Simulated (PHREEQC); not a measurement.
Dissolve 0.075 mol/kgw HCl, 0.02 mol/kgw CuSO4 and 0.026 mol/kgw Fe2(SO4)3 at 25 °C. Closed to the air; pH follows from the charge balance.

The numbers come from PHREEQC with the ion-association model, wateq4f.dat.

**Question.** Give the saturation index SI = log(IAP/K) of Hematite (Fe2O3), Chalcanthite (CuSO4:5H2O), Fe(OH)3(a) (Fe(OH)3), before anything precipitates. Which could form?

**Answer.** Hematite +6.05; Chalcanthite -1.96; Fe(OH)3(a) -3.87. Supersaturated: Hematite. (pH 1.46.)

A positive SI says that a solid can form, not how fast.
